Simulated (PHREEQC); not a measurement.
PHREEQC input (ion-association model, phreeqc.dat):

```
SOLUTION 1
  temp 25
  units mmol/kgw
  pH 7 charge
  Na 6.6
  C(4) 1.7
END
```

Output (species under 1e-10 mol/kgw left out):

```
Initial solution 1.

-----------------------------Solution composition------------------------------

	Elements           Molality       Moles

	C(4)              1.700e-03   1.700e-03
	Na                6.600e-03   6.600e-03

----------------------------Description of solution----------------------------

                                       pH  =  11.470      Charge balance
                                       pe  =   4.000
    Specific Conductance (µS/cm,  25°C)  = 1106
                        Density (g/cm³)  =   0.99738
                               Volume (L)  =   1.00294
                        Activity of water  =   1.000
                 Ionic strength (mol/kgw)  =   7.966e-03
                       Mass of water (kg)  =   1.000e+00
                 Total alkalinity (eq/kg)  =   6.600e-03
                       Total CO2 (mol/kg)  =   1.700e-03
                       Temperature (°C)  =  25.00
                  Electrical balance (eq)  =  -6.675e-13
 Percent error, 100*(Cat-|An|)/(Cat+|An|)  =  -0.00
                               Iterations  =   8
                                  Total H  = 1.110158e+02
                                  Total O  = 5.551460e+01

----------------------------Distribution of species----------------------------

                                               Log       Log       Log    mole V
   Species          Molality    Activity  Molality  Activity     Gamma  cm³/mol

   OH-             3.282e-03   2.985e-03    -2.484    -2.525    -0.041     -4.05
   H2O             5.551e+01   9.998e-01     1.744    -0.000     0.000     18.07
C(4)          1.700e-03
   CO3-2           1.492e-03   1.039e-03    -2.826    -2.983    -0.157     -5.05
   NaCO3-          1.254e-04   1.142e-04    -3.902    -3.942    -0.041     -0.94
   HCO3-           8.222e-05   7.511e-05    -4.085    -4.124    -0.039     24.75
   NaHCO3          2.489e-07   2.494e-07    -6.604    -6.603     0.001      1.80
   CO2             5.716e-10   5.727e-10    -9.243    -9.242     0.001     34.43
Na            6.600e-03
   Na+             6.474e-03   5.905e-03    -2.189    -2.229    -0.040     -1.39
   NaCO3-          1.254e-04   1.142e-04    -3.902    -3.942    -0.041     -0.94
   NaHCO3          2.489e-07   2.494e-07    -6.604    -6.603     0.001      1.80

------------------------------Saturation indices-------------------------------

  Phase               SI** log IAP   log K(298 K,   1 atm)

  CO2(g)           -7.77     -9.24   -1.47  CO2
  H2(g)           -30.99    -34.09   -3.10  H2
  H2O(g)           -1.50     -0.00    1.50  H2O
  O2(g)           -21.31    -24.20   -2.89  O2

**For a gas, SI = log10(fugacity). Fugacity = pressure * phi / 1 atm.
  For ideal gases, phi = 1.
```

Precipitation was switched off in this run. Complexes and solids missing from the database can't appear. Rows of some solids may be left out of the saturation table. The pe isn't typed and stays at its default of 4, so the indices of metals, sulfur and redox gases mean little.
